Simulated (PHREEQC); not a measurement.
Part of a PHREEQC output (ion-association model, wateq4f.dat) (species under 1e-09 mol/kgw left out):

```
Initial solution 1.

-----------------------------Solution composition------------------------------

	Elements           Molality       Moles

	Cl                2.003e-01   2.003e-01
	Na                2.000e-01   2.000e-01
	Pb                1.600e-04   1.600e-04

----------------------------Description of solution----------------------------

                                       pH  =   6.247      Charge balance
                                       pe  =   4.000
                        Activity of water  =   0.993
                 Ionic strength (mol/kgw)  =   2.002e-01
                       Mass of water (kg)  =   1.000e+00
                 Total alkalinity (eq/kg)  =  -7.373e-17
                       Temperature (°C)  =  72.00
                  Electrical balance (eq)  =  -8.529e-12
 Percent error, 100*(Cat-|An|)/(Cat+|An|)  =  -0.00
                               Iterations  =   4
                                  Total H  = 1.110124e+02
                                  Total O  = 5.550622e+01

----------------------------Distribution of species----------------------------

                                               Log       Log       Log    mole V
   Species          Molality    Activity  Molality  Activity     Gamma  cm³/mol

   H+              7.230e-07   5.658e-07    -6.141    -6.247    -0.106      0.00
   OH-             4.346e-07   2.977e-07    -6.362    -6.526    -0.164     (0)
   H2O             5.551e+01   9.932e-01     1.744    -0.003     0.000     18.45
Cl            2.003e-01
   Cl-             2.002e-01   1.381e-01    -0.699    -0.860    -0.161     (0)
   PbCl+           1.264e-04   9.167e-05    -3.898    -4.038    -0.140     (0)
   PbCl2           8.973e-06   9.397e-06    -5.047    -5.027     0.020     (0)
   PbCl3-          1.826e-06   1.324e-06    -5.738    -5.878    -0.140     (0)
   PbCl4-2         4.329e-07   1.196e-07    -6.364    -6.922    -0.559     (0)
Na            2.000e-01
   Na+             2.000e-01   1.444e-01    -0.699    -0.840    -0.142     (0)
Pb            1.600e-04
   PbCl+           1.264e-04   9.167e-05    -3.898    -4.038    -0.140     (0)
   Pb+2            2.205e-05   6.094e-06    -4.657    -5.215    -0.559     (0)
   PbCl2           8.973e-06   9.397e-06    -5.047    -5.027     0.020     (0)
   PbCl3-          1.826e-06   1.324e-06    -5.738    -5.878    -0.140     (0)
   PbCl4-2         4.329e-07   1.196e-07    -6.364    -6.922    -0.559     (0)
   PbOH+           2.876e-07   2.086e-07    -6.541    -6.681    -0.140     (0)

------------------------------Saturation indices-------------------------------

  Phase               SI** log IAP   log K(345 K,   1 atm)

  Cotunnite        -2.72     -6.93   -4.21  PbCl2
  H2(g)           -20.49    -23.82   -3.33  H2
  H2O(g)           -0.46     -0.00    0.46  H2O
  Halite           -3.37     -1.70    1.67  NaCl
  Litharge         -3.81      7.28   11.09  PbO
  Massicot         -3.96      7.28   11.24  PbO
  Minium          -21.11     42.32   63.43  Pb3O4
  O2(g)           -28.55    -31.64   -3.09  O2
  Pb(OH)2           0.52      7.27    6.75  Pb(OH)2
  Pb2O(OH)2       -11.65     14.55   26.20  PbO:Pb(OH)2
  Pb2O3           -26.00     35.04   61.04  Pb2O3
  PbMetal         -17.53    -13.22    4.31  Pb
  PbO:0.3H2O       -5.70      7.28   12.98  PbO:0.33H2O
  Plattnerite     -14.47     27.77   42.24  PbO2

**For a gas, SI = log10(fugacity). Fugacity = pressure * phi / 1 atm.
  For ideal gases, phi = 1.
```

Q: What share of the Pb does its main species hold, and what mean charge does dissolved Pb carry?

A: PbCl+ holds 79 % of the Pb; over all its species the charge per Pb is 1.05.

Precipitation was switched off in this run. Examples of supersaturated solids here: Pb(OH)2. Others may be too. Constants without temperature data keep their 25 °C values here. Rows of some solids may be left out of the saturation table. The pe isn't typed and stays at its default of 4, so the indices of metals, sulfur and redox gases mean little. Solids whose constants lack an enthalpy keep their 25 °C log K in the table.
